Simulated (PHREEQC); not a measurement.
A made-up water analysis in mg/L, 25 °C, pH 3.76, pe 11.8:

| constituent | mg/L |
|---|---|
| Na | 100 |
| K | 86.5 |
| Ca | 8.09 |
| Mg | 11 |
| Cl | 50.6 |
| S(6) as SO4 | 335 |
| Ba | 2.75 |
| Zn | 3.2 |
| Al | 0.569 |
| Si as SiO2 | 0.872 |
| Sr | 0.363 |
| Pb | 0.401 |

Valence states are taken as typed.

All values are PHREEQC results (ion-association model, wateq4f.dat), not measurements.

```json
[
 {"quantity": "ionic strength (mol/kgw)", "before": "0.0116", "after": "0.0113"},
 {"quantity": "Mg+2 (mol/kgw)", "before": "0.000344", "after": "0.000294"},
 {"quantity": "Ca+2 (mol/kgw)", "before": "0.000159", "after": "0.000154"},
 {"quantity": "HSO4- (mol/kgw)", "before": "3.90e-5", "after": "6.76e-5"},
 {"quantity": "Zn+2 (mol/kgw)", "before": "3.69e-5", "after": "3.57e-5"},
 {"quantity": "Ba+2 (mol/kgw)", "before": "1.20e-5", "after": "1.23e-5"},
 {"quantity": "SI of Quartz (SiO2)", "before": "-0.86", "after": "-1.20"},
 {"quantity": "SI of Anglesite (PbSO4)", "before": "-1.05", "after": "-1.20"}
]
```

### Question
What was changed between the two runs?
A. Al from 0.569 to 1.71 mg/L
B. temperature from 25 to 50 °C at the same typed pH
C. Si from 0.872 to 1.74 mg/L

### Answer
B, temperature from 25 to 50 °C at the same typed pH

This is a speciation only: nothing precipitates in the calculation. Some of these states are supersaturated (in Barite, for instance). At this temperature some constants are extrapolated from 25 °C, and those without enthalpy data are left unchanged.
